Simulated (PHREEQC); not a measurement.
Part of a PHREEQC output (ion-association model, wateq4f.dat) (species under 1e-09 mol/kgw left out):

```
Initial solution 1.

-----------------------------Solution composition------------------------------

	Elements           Molality       Moles

	Al                7.561e-02   7.561e-02
	Ca                1.252e-02   1.252e-02
	Cl                7.503e-02   7.503e-02
	K                 8.235e-03   8.235e-03
	Mg                1.900e-02   1.900e-02
	Na                1.714e-01   1.714e-01
	O(0)              5.675e-05   5.675e-05
	S(6)              1.759e-01   1.759e-01
	Zn                1.505e-04   1.505e-04

----------------------------Description of solution----------------------------

                                       pH  =   2.910
                                       pe  =  11.500
                        Activity of water  =   0.993
                 Ionic strength (mol/kgw)  =   3.473e-01
                       Mass of water (kg)  =   1.000e+00
                 Total alkalinity (eq/kg)  =  -4.018e-03
                       Temperature (°C)  =  25.00
                  Electrical balance (eq)  =   4.693e-02
 Percent error, 100*(Cat-|An|)/(Cat+|An|)  =   9.39
                               Iterations  =   9
                                  Total H  = 1.110165e+02
                                  Total O  = 5.620999e+01

---------------------------------Redox couples---------------------------------

	Redox couple             pe  Eh (volts)

	O(-2)/O(0)          17.4835      1.0343

----------------------------Distribution of species----------------------------

                                               Log       Log       Log    mole V
   Species          Molality    Activity  Molality  Activity     Gamma  cm³/mol

   H+              1.583e-03   1.230e-03    -2.800    -2.910    -0.110      0.00
   H2O             5.551e+01   9.928e-01     1.744    -0.003     0.000     18.07
Al            7.561e-02
   AlSO4+          4.753e-02   3.284e-02    -1.323    -1.484    -0.161     (0)
   Al(SO4)2-       2.075e-02   1.433e-02    -1.683    -1.844    -0.161     (0)
   Al+3            7.290e-03   7.521e-04    -2.137    -3.124    -0.986     (0)
   AlOH+2          2.334e-05   6.029e-06    -4.632    -5.220    -0.588     (0)
   AlHSO4+2        1.253e-05   3.582e-06    -4.902    -5.446    -0.544     (0)
   Al(OH)2+        5.348e-08   3.813e-08    -7.272    -7.419    -0.147     (0)
Ca            1.252e-02
   Ca+2            7.289e-03   2.037e-03    -2.137    -2.691    -0.554     (0)
   CaSO4           5.180e-03   5.612e-03    -2.286    -2.251     0.035     (0)
   CaHSO4+         5.532e-05   4.045e-05    -4.257    -4.393    -0.136     (0)
Cl            7.503e-02
   Cl-             7.502e-02   5.026e-02    -1.125    -1.299    -0.174     (0)
   ZnCl+           3.730e-06   2.525e-06    -5.428    -5.598    -0.169     (0)
   ZnCl2           1.227e-07   1.329e-07    -6.911    -6.876     0.035     (0)
   ZnCl3-          1.107e-08   7.495e-09    -7.956    -8.125    -0.169     (0)
K             8.235e-03
   K+              7.547e-03   5.056e-03    -2.122    -2.296    -0.174     (0)
   KSO4-           6.879e-04   4.904e-04    -3.162    -3.309    -0.147     (0)
Mg            1.900e-02
   Mg+2            9.912e-03   3.043e-03    -2.004    -2.517    -0.513     (0)
   MgSO4           9.091e-03   9.848e-03    -2.041    -2.007     0.035     (0)
Na            1.714e-01
   Na+             1.602e-01   1.152e-01    -0.795    -0.939    -0.143     (0)
   NaSO4-          1.118e-02   7.968e-03    -1.952    -2.099    -0.147     (0)
O(0)          5.675e-05
   O2              2.838e-05   3.074e-05    -4.547    -4.512     0.035     (0)
S(6)          1.759e-01
   SO4-2           5.820e-02   1.381e-02    -1.235    -1.860    -0.625     (0)
   AlSO4+          4.753e-02   3.284e-02    -1.323    -1.484    -0.161     (0)
   Al(SO4)2-       2.075e-02   1.433e-02    -1.683    -1.844    -0.161     (0)
   NaSO4-          1.118e-02   7.968e-03    -1.952    -2.099    -0.147     (0)
   MgSO4           9.091e-03   9.848e-03    -2.041    -2.007     0.035     (0)
   CaSO4           5.180e-03   5.612e-03    -2.286    -2.251     0.035     (0)
   HSO4-           2.390e-03   1.651e-03    -2.622    -2.782    -0.161     (0)
   KSO4-           6.879e-04   4.904e-04    -3.162    -3.309    -0.147     (0)
   ZnSO4           5.576e-05   6.041e-05    -4.254    -4.219     0.035     (0)
   CaHSO4+         5.532e-05   4.045e-05    -4.257    -4.393    -0.136     (0)
   Zn(SO4)2-2      2.372e-05   6.778e-06    -4.625    -5.169    -0.544     (0)
   AlHSO4+2        1.253e-05   3.582e-06    -4.902    -5.446    -0.544     (0)
Zn            1.505e-04
   Zn+2            6.718e-05   1.867e-05    -4.173    -4.729    -0.556     (0)
   ZnSO4           5.576e-05   6.041e-05    -4.254    -4.219     0.035     (0)
   Zn(SO4)2-2      2.372e-05   6.778e-06    -4.625    -5.169    -0.544     (0)
   ZnCl+           3.730e-06   2.525e-06    -5.428    -5.598    -0.169     (0)
   ZnCl2           1.227e-07   1.329e-07    -6.911    -6.876     0.035     (0)
   ZnCl3-          1.107e-08   7.495e-09    -7.956    -8.125    -0.169     (0)

------------------------------Saturation indices-------------------------------

  Phase               SI** log IAP   log K(298 K,   1 atm)

  Al(OH)3(a)       -5.20      5.60   10.80  Al(OH)3
  AlumK            -4.01     -9.18   -5.17  KAl(SO4)2:12H2O
  Alunite           3.45      2.05   -1.40  KAl3(SO4)2(OH)6
  Basaluminite     -7.99     14.71   22.70  Al4(OH)10SO4
  Bianchite        -4.84     -6.61   -1.76  ZnSO4:6H2O
  Boehmite         -2.98      5.60    8.58  AlOOH
  Brucite         -13.54      3.30   16.84  Mg(OH)2
  Diaspore         -1.28      5.60    6.88  AlOOH
  Epsomite         -2.26     -4.40   -2.14  MgSO4:7H2O
  Gibbsite         -2.51      5.60    8.11  Al(OH)3
  Goslarite        -4.65     -6.61   -1.96  ZnSO4:7H2O
  Gypsum            0.02     -4.56   -4.58  CaSO4:2H2O
  H2(g)           -28.82    -31.97   -3.15  H2
  H2O(g)           -1.51     -0.00    1.51  H2O
  Halite           -3.82     -2.24    1.58  NaCl
  Jurbanite         1.15     -2.08   -3.23  AlOHSO4
  Mirabilite       -2.65     -3.77   -1.11  Na2SO4:10H2O
  O2(g)            -1.62     -4.51   -2.89  O2
  Portlandite     -19.68      3.12   22.80  Ca(OH)2
  Thenardite       -3.56     -3.74   -0.18  Na2SO4
  Zincite(c)      -10.05      1.09   11.14  ZnO
  Zincosite        -9.60     -6.59    3.01  ZnSO4
  Zn(OH)2-a       -11.37      1.08   12.45  Zn(OH)2
  Zn(OH)2-b       -10.67      1.08   11.75  Zn(OH)2
  Zn(OH)2-c       -11.12      1.08   12.20  Zn(OH)2
  Zn(OH)2-e       -10.42      1.08   11.50  Zn(OH)2
  Zn(OH)2-g       -10.63      1.08   11.71  Zn(OH)2
  Zn2(OH)2SO4     -13.00     -5.50    7.50  Zn2(OH)2SO4
  Zn2(OH)3Cl      -17.24     -2.04   15.20  Zn2(OH)3Cl
  Zn3O(SO4)2      -31.11    -12.09   19.02  ZnO:2ZnSO4
  Zn4(OH)6SO4     -31.73     -3.33   28.40  Zn4(OH)6SO4
  Zn5(OH)8Cl2     -41.49     -2.99   38.50  Zn5(OH)8Cl2
  ZnCl2           -14.36     -7.33    7.03  ZnCl2
  ZnMetal         -53.49    -27.73   25.76  Zn
  ZnO(a)          -10.22      1.09   11.31  ZnO
  ZnSO4:H2O        -6.02     -6.59   -0.57  ZnSO4:H2O

**For a gas, SI = log10(fugacity). Fugacity = pressure * phi / 1 atm.
  For ideal gases, phi = 1.
```

What share of the S does its main species hold, and what mean charge does dissolved S carry?

SO4-2 holds 33 % of the S; over all its species the charge per S is -0.59.

No solid was allowed to form. Rows of some solids may be left out of the saturation table.
